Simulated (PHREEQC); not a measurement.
Part of a PHREEQC output (ion-association model, phreeqc.dat) (species under 1e-09 mol/kgw left out):

```
Initial solution 1.

-----------------------------Solution composition------------------------------

	Elements           Molality       Moles

	Ca                6.672e-03   6.672e-03
	Cl                1.920e-02   1.920e-02
	K                 1.494e-03   1.494e-03
	Mg                3.879e-04   3.879e-04
	Na                3.446e-02   3.446e-02
	P                 3.514e-05   3.514e-05
	S(6)              3.663e-02   3.663e-02

----------------------------Description of solution----------------------------

                                       pH  =   2.410
                                       pe  =  10.400
    Specific Conductance (µS/cm,  25°C)  = 7665
                        Density (g/cm³)  =   1.00144
                               Volume (L)  =   1.00389
                        Activity of water  =   0.998
                 Ionic strength (mol/kgw)  =   9.439e-02
                       Mass of water (kg)  =   1.000e+00
                 Total alkalinity (eq/kg)  =  -9.732e-03
                       Temperature (°C)  =  25.00
                  Electrical balance (eq)  =  -3.268e-02
 Percent error, 100*(Cat-|An|)/(Cat+|An|)  = -25.77
                               Iterations  =  10
                                  Total H  = 1.110222e+02
                                  Total O  = 5.565287e+01

----------------------------Distribution of species----------------------------

                                               Log       Log       Log    mole V
   Species          Molality    Activity  Molality  Activity     Gamma  cm³/mol

   H+              4.700e-03   3.890e-03    -2.328    -2.410    -0.082      0.00
   H2O             5.551e+01   9.983e-01     1.744    -0.001     0.000     18.07
Ca            6.672e-03
   Ca+2            3.855e-03   1.531e-03    -2.414    -2.815    -0.401    -17.45
   CaSO4           2.725e-03   2.785e-03    -2.565    -2.555     0.009      7.50
   CaHSO4+         9.078e-05   7.122e-05    -4.042    -4.147    -0.105     (0)
   CaH2PO4+        9.268e-07   7.338e-07    -6.033    -6.134    -0.101     (0)
Cl            1.920e-02
   Cl-             1.920e-02   1.480e-02    -1.717    -1.830    -0.113     18.33
K             1.494e-03
   K+              1.396e-03   1.073e-03    -2.855    -2.969    -0.114      9.23
   KSO4-           9.739e-05   7.711e-05    -4.011    -4.113    -0.101     34.36
Mg            3.879e-04
   Mg+2            1.970e-04   8.134e-05    -3.706    -4.090    -0.384    -21.15
   MgSO4           1.908e-04   1.950e-04    -3.719    -3.710     0.009      5.84
   MgH2PO4+        6.270e-08   4.964e-08    -7.203    -7.304    -0.101     (0)
Na            3.446e-02
   Na+             3.279e-02   2.585e-02    -1.484    -1.588    -0.103     -1.10
   NaSO4-          1.673e-03   1.325e-03    -2.776    -2.878    -0.101     16.23
P             3.514e-05
   H2PO4-          2.366e-05   1.873e-05    -4.626    -4.727    -0.101     33.57
   H3PO4           1.050e-05   1.073e-05    -4.979    -4.969     0.009     47.41
   CaH2PO4+        9.268e-07   7.338e-07    -6.033    -6.134    -0.101     (0)
   MgH2PO4+        6.270e-08   4.964e-08    -7.203    -7.304    -0.101     (0)
S(6)          3.663e-02
   SO4-2           2.692e-02   1.023e-02    -1.570    -1.990    -0.420     15.55
   HSO4-           4.931e-03   3.868e-03    -2.307    -2.412    -0.105     40.53
   CaSO4           2.725e-03   2.785e-03    -2.565    -2.555     0.009      7.50
   NaSO4-          1.673e-03   1.325e-03    -2.776    -2.878    -0.101     16.23
   MgSO4           1.908e-04   1.950e-04    -3.719    -3.710     0.009      5.84
   KSO4-           9.739e-05   7.711e-05    -4.011    -4.113    -0.101     34.36
   CaHSO4+         9.078e-05   7.122e-05    -4.042    -4.147    -0.105     (0)

------------------------------Saturation indices-------------------------------

  Phase               SI** log IAP   log K(298 K,   1 atm)

  Gypsum           -0.23     -4.81   -4.58  CaSO4:2H2O
  H2(g)           -25.67    -28.77   -3.10  H2
  H2O(g)           -1.50     -0.00    1.50  H2O
  Halite           -4.99     -3.42    1.57  NaCl
  Hydroxyapatite  -29.59    -33.01   -3.42  Ca5(PO4)3OH
  O2(g)           -31.95    -34.84   -2.89  O2
  Sylvite          -5.70     -4.80    0.90  KCl

**For a gas, SI = log10(fugacity). Fugacity = pressure * phi / 1 atm.
  For ideal gases, phi = 1.
```

**Question.** What share of the S does its main species hold, and what mean charge does dissolved S carry?

**Answer.** SO4-2 holds 73 % of the S; over all its species the charge per S is -1.65.

Precipitation was switched off in this run. Rows of some solids may be left out of the saturation table.
